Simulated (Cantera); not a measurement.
**Adiabatic ignition**

An adiabatic, constant-volume homogeneous reactor starts with 9.51 % C2H4, 19.0 % O2, 71.5 % N2, equivalence ratio 1.5, at 950 K and 1800000 Pa.

Computed with Cantera and GRI-Mech 3.0 (53 species, 325 reactions). GRI-Mech 3.0 was tuned for natural gas; its chemistry of ethylene as a main component is partial and can be far from experiment. The pressure lies above the range GRI-Mech 3.0 was tuned for (to about 10 atm). Below about 1000 K GRI-Mech 3.0 lacks low-temperature oxidation paths. Above 3000 K some thermodynamic fits are extrapolated.

```tsv
t (s)	T (K)	P (bar)	x C2H4	x O2	x N2O	x C2H6	x H2	x CH2O
6.00e-6	950	18.0	0.0951	0.190	<1e-12	<1e-12	<1e-12	<1e-12
1.51e-5	950	18.0	0.0951	0.190	<1e-12	<1e-12	2.29e-12	<1e-12
3.82e-5	950	18.0	0.0951	0.190	<1e-12	<1e-12	5.78e-12	<1e-12
9.64e-5	950	18.0	0.0951	0.190	<1e-12	<1e-12	1.46e-11	<1e-12
0.000243	950	18.0	0.0951	0.190	<1e-12	<1e-12	3.68e-11	<1e-12
0.000614	950	18.0	0.0951	0.190	<1e-12	<1e-12	9.30e-11	<1e-12
0.00155	950	18.0	0.0951	0.190	<1e-12	<1e-12	2.35e-10	<1e-12
0.00391	950	18.0	0.0951	0.190	<1e-12	<1e-12	5.92e-10	1.64e-12
0.00986	950	18.0	0.0951	0.190	<1e-12	<1e-12	1.49e-9	6.33e-12
0.0249	950	18.0	0.0951	0.190	<1e-12	<1e-12	3.77e-9	3.93e-11
0.0628	950	18.0	0.0951	0.190	<1e-12	<1e-12	9.57e-9	7.43e-9
0.159	3077	64.3	<1e-12	0.000351	8.03e-7	<1e-12	0.0467	1.57e-7
0.400	3077	64.3	<1e-12	0.000351	8.03e-7	<1e-12	0.0467	1.57e-7
```
x: mole fraction; the columns are a selection and need not sum to one.

| Item | Value |
|---|---|
| time of steepest temperature rise | 70.5 ms |
| temperature at 0.400 s | 3077 K |
| equilibrium temperature | 3077 K |
| x(C2H4) at 0.400 s | <1e-12 (gas-phase equilibrium <1e-12) |
| x(O2) at 0.400 s | 0.000351 (gas-phase equilibrium 0.000351) |
| x(N2O) at 0.400 s | 8.03e-7 (gas-phase equilibrium 8.03e-7) |
